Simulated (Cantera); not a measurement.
What does this Cantera script print?

```python
import numpy as np
import cantera as ct

gas_names = """
    C CN CO CO2 C2 CCN CNC C2N2 C2O C3 C3O2 C4 C4N2 C5 N NCO NO NO2 NO3 N2 N2O O O2 O3 Si SiC SiC2 SiN
    SiO SiO2 Si2 Si2C Si2N Si3
""".split()
cond_names = """
    C(gr) Si(cr) Si(L) SiC(b) SiO2(Lqz) SiO2(hqz) SiO2(L) Si2N2O(s) Si3N4(a)
""".split()


def load(file, names, dense=False):
    # The tables refer to 1 bar. Condensed volumes are neglected.
    table = {s.name: s for s in ct.Species.list_from_file(file)}
    out = []
    for n in names:
        d = dict(table[n].input_data)
        d["thermo"] = dict(d["thermo"], **{"reference-pressure": 1e5})
        if dense:
            d["equation-of-state"] = {"model": "constant-volume", "density": "1e6 g/cm^3"}
        out.append(ct.Species.from_dict(d))
    return out


gas = ct.Solution(thermo="ideal-gas", species=load("nasa_gas.yaml", gas_names))
cond = {s.name: ct.Solution(thermo="fixed-stoichiometry", species=[s], name=s.name)
        for s in load("nasa_condensed.yaml", cond_names, dense=True)}
atoms = {
    'SiC': {'Si': 1, 'C': 1},
    'CO2': {'C': 1, 'O': 2},
    'N2': {'N': 2},
}
top_T = {'C(gr)': 4500, 'SiC(b)': 3050, 'Si2N2O(s)': 2100, 'Si3N4(a)': 2400}  # K; cautious upper limits of use, not melting points


def equilibrate(T, P, feed):
    n = {}
    for name, mol in feed.items():
        for a, k in atoms[name].items():
            n[a] = n.get(a, 0.0) + k * mol
    gas.TPX = T, P, n
    mass = sum(n.values()) * gas.mean_molecular_weight
    gas.equilibrate("TP")
    valid = [c for c in cond.values() if c.min_temp <= T <= top_T.get(c.name, c.max_temp)]
    mix = ct.Mixture([(gas, mass / gas.mean_molecular_weight)] + [(c, 0.0) for c in valid])
    mix.T, mix.P = T, P
    mix.equilibrate("TP", solver="vcs", rtol=1e-11, max_steps=5000)
    return mix


results = []
T = 2100  # K
P = 100000  # Pa
for m in [73, 91, 110, 140, 180, 220, 270, 340, 420, 530, 660]:
    feed = {'SiC': 1, 'CO2': 1.9, 'N2': m}  # mol
    mix = equilibrate(T, P, feed)
    results.append((T, P, feed, dict(zip(mix.species_names, mix.species_moles))))

top = {s: max(r[3][s] / sum(r[3][g] for g in gas_names) for r in results) for s in gas_names}
cols = sorted((s for s in top if top[s] > 1e-06), key=lambda s: -top[s])[:9]
seen = [c for c in cond_names if any(r[3].get(c, 0) > 1e-12 for r in results)]
print("log10 of partial pressures in bar; condensed amounts in mol")
print(f"{'n(N2)':>10s}" + "".join(f"{s[:9]:>10s}" for s in cols + seen))
for T, P, feed, n in results:
    ng = sum(n[g] for g in gas_names)
    print(f"{feed['N2']:10.4g}" + "".join(f"{np.log10(max(n[s] / ng * P / 1e5, 1e-99)):10.3f}" for s in cols)
          + "".join(f"{n.get(c, 0):10.4g}" for c in seen))
```

Output:

```
log10 of partial pressures in bar; condensed amounts in mol
     n(N2)        N2        CO       SiO        Si       SiN      Si2N      Si2C    SiC(b)
        73    -0.022    -1.430    -1.909    -4.255    -4.949    -5.250    -5.643   0.04668
        91    -0.018    -1.521    -2.001    -4.255    -4.947    -5.248    -5.643   0.04589
       110    -0.015    -1.601    -2.081    -4.255    -4.946    -5.247    -5.643   0.04507
       140    -0.012    -1.702    -2.183    -4.256    -4.945    -5.246    -5.644   0.04376
       180    -0.009    -1.808    -2.290    -4.256    -4.944    -5.246    -5.644   0.04203
       220    -0.007    -1.894    -2.376    -4.257    -4.943    -5.246    -5.645    0.0403
       270    -0.006    -1.981    -2.465    -4.257    -4.943    -5.246    -5.645   0.03815
       340    -0.005    -2.079    -2.565    -4.258    -4.944    -5.247    -5.646   0.03515
       420    -0.004    -2.170    -2.657    -4.259    -4.944    -5.249    -5.647   0.03173
       530    -0.003    -2.269    -2.760    -4.260    -4.945    -5.251    -5.649   0.02706
       660    -0.003    -2.363    -2.857    -4.262    -4.946    -5.254    -5.650   0.02158
```

Equilibrium computed with Cantera from the NASA thermochemical tables; the gas is ideal and each condensed phase is pure. The tables' values for SiN are old estimates; treat these amounts as uncertain.
